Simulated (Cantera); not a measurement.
Source: NASA polynomial tables (part measured, part estimated), evaluated in Cantera. Values are per mole of reaction as written; species without (g) are pure solids or liquids, kept so even where they would boil at 1 bar.

3 MgF₂ + 2 NH₃(g) → 2 NF₃(g) + 3 H₂(g) + 3 Mg(g)

| T (K) | ΔH° (kJ) | ΔS° (J/K) | ΔG° (kJ) | log10 K |
|---|---|---|---|---|
| 2075 | 3375.3 | 616.9 | 2095.3 | -52.74 |
| 2100 | [?] | [?] | [?] | [?] |
| 2125 | 3370.7 | 614.7 | 2064.5 | -50.75 |
| 2150 | 3368.4 | 613.6 | 2049.1 | -49.78 |
| 2175 | 3366.1 | 612.5 | 2033.8 | -48.84 |
| 2200 | 3363.8 | 611.5 | 2018.5 | -47.92 |
| 2225 | 3361.4 | 610.4 | 2003.2 | -47.03 |
| 2250 | 3359.1 | 609.4 | 1988.0 | -46.15 |
| 2275 | [?] | [?] | [?] | [?] |

### Question
Fill in the missing entries.

### Answer

- 2100, ΔH° (kJ): 3373.0
- 2100, ΔS° (J/K): 615.8
- 2100, ΔG° (kJ): 2079.9
- 2100, log10 K: -51.73
- 2275, ΔH° (kJ): 3356.8
- 2275, ΔS° (J/K): 608.4
- 2275, ΔG° (kJ): 1972.8
- 2275, log10 K: -45.29
